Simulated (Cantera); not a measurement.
What does this Cantera script print?

```python
import numpy as np
import cantera as ct

gas_names = """
    Electron C C+ C- CF CF+ CF2 CF2+ CF3 CF3+ CF4 CH CH+ CHF3 CH2 CH2F2 CH3 CH3F CH4 C2 C2+ C2- C2F2
    C2F4 C2H C2HF C2H2,acetylene C2H2,vinylidene C2H3,vinyl C2H4 C2H5 C2H6 C3 C3H3,propargyl C3H4,allene
    C3H4,propyne C3H4,cyclo- C3H5,allyl C3H6,propylene C3H6,cyclo- C3H7,n-propyl C3H7,i-propyl C3H8 C4
    C4H2 C4H4,1,3-cyclo- C4H6,butadiene C4H6,2-butyne C4H6,cyclo- C4H8,1-butene C4H8,cis2-buten
    C4H8,tr2-butene C4H8,isobutene C4H8,cyclo- C4H9,n-butyl C4H9,i-butyl C4H9,s-butyl C4H9,t-butyl
    C4H10,isobutane C4H10,n-butane C5 C5H6,1,3cyclo- C5H8,cyclo- C5H10,1-pentene C5H10,cyclo-
    C5H11,pentyl C5H11,t-pentyl C5H12,n-pentane C5H12,i-pentane CH3C(CH3)2CH3 C6H2 C6H5,phenyl C6H6
    C6H10,cyclo- C6H12,1-hexene C6H12,cyclo- C6H13,n-hexyl C7H7,benzyl C7H8 C7H14,1-heptene
    C7H15,n-heptyl C7H16,n-heptane C8H8,styrene C8H10,ethylbenz C8H16,1-octene C8H17,n-octyl
    C8H18,isooctane C8H18,n-octane C9H19,n-nonyl C10H8,naphthale C10H21,n-decyl C12H9,o-bipheny
    C12H10,bipheny F F+ F- F2 H H+ H- HF H2 H2+ H2- H2F2 H3F3 H4F4 H5F5 H6F6 H7F7
""".split()
cond_names = """
    C(gr) C6H6(L) C7H8(L) C8H18(L),n-octa
""".split()


def load(file, names, dense=False):
    # The tables refer to 1 bar. Condensed volumes are neglected.
    table = {s.name: s for s in ct.Species.list_from_file(file)}
    out = []
    for n in names:
        d = dict(table[n].input_data)
        d["thermo"] = dict(d["thermo"], **{"reference-pressure": 1e5})
        if dense:
            d["equation-of-state"] = {"model": "constant-volume", "density": "1e6 g/cm^3"}
        out.append(ct.Species.from_dict(d))
    return out


gas = ct.Solution(thermo="ideal-gas", species=load("nasa_gas.yaml", gas_names))
cond = {s.name: ct.Solution(thermo="fixed-stoichiometry", species=[s], name=s.name)
        for s in load("nasa_condensed.yaml", cond_names, dense=True)}
atoms = {
    'CHF3': {'C': 1, 'H': 1, 'F': 3},
    'CH4': {'C': 1, 'H': 4},
}
top_T = {'C(gr)': 4500}  # K; cautious upper limits of use, not melting points


def equilibrate(T, P, feed):
    n = {}
    for name, mol in feed.items():
        for a, k in atoms[name].items():
            n[a] = n.get(a, 0.0) + k * mol
    gas.TPX = T, P, n
    mass = sum(n.values()) * gas.mean_molecular_weight
    gas.equilibrate("TP")
    valid = [c for c in cond.values() if c.min_temp <= T <= top_T.get(c.name, c.max_temp)]
    mix = ct.Mixture([(gas, mass / gas.mean_molecular_weight)] + [(c, 0.0) for c in valid])
    mix.T, mix.P = T, P
    mix.equilibrate("TP", solver="vcs", rtol=1e-11, max_steps=5000)
    return mix


results = []
feed = {'CHF3': 1, 'CH4': 0.024}  # mol
P = 72000  # Pa
for T in [2000, 2500, 3000, 3500, 4000, 4500, 5000]:
    mix = equilibrate(T, P, feed)
    results.append((T, P, feed, dict(zip(mix.species_names, mix.species_moles))))

top = {s: max(r[3][s] / sum(r[3][g] for g in gas_names) for r in results) for s in gas_names}
cols = sorted((s for s in top if top[s] > 0.0001), key=lambda s: -top[s])[:7]
seen = [c for c in cond_names if any(r[3].get(c, 0) > 1e-12 for r in results)]
print("log10 of partial pressures in bar; condensed amounts in mol")
print(f"{'T/K':>10s}" + "".join(f"{s[:9]:>10s}" for s in cols + seen))
for T, P, feed, n in results:
    ng = sum(n[g] for g in gas_names)
    print(f"{T:10.4g}" + "".join(f"{np.log10(max(n[s] / ng * P / 1e5, 1e-99)):10.3f}" for s in cols)
          + "".join(f"{n.get(c, 0):10.4g}" for c in seen))
```

Result:

```
log10 of partial pressures in bar; condensed amounts in mol
       T/K        HF         F       CF4       CF2         H         C        CF     C(gr)
      2000    -0.301    -3.115    -0.671    -2.288    -6.150   -10.517    -5.448    0.5422
      2500    -0.350    -1.515    -0.899    -0.974    -4.714    -6.779    -3.001     0.429
      3000    -0.472    -0.763    -2.314    -0.744    -3.521    -4.295    -1.700    0.3388
      3500    -0.579    -0.554    -4.640    -1.249    -2.354    -2.527    -1.110   0.02856
      4000    -0.713    -0.446    -7.062    -2.211    -1.477    -1.682    -1.201         0
      4500    -1.060    -0.401    -9.236    -3.177    -0.998    -1.163    -1.453         0
      5000    -1.601    -0.383   -11.233    -4.172    -0.857    -0.933    -1.860         0
```

Equilibrium computed with Cantera from the NASA thermochemical tables; the gas is ideal and each condensed phase is pure. The tables' values for C2F4 are old estimates; treat these amounts as uncertain. Gases not in the tables: C2F6 and larger saturated fluorocarbons.
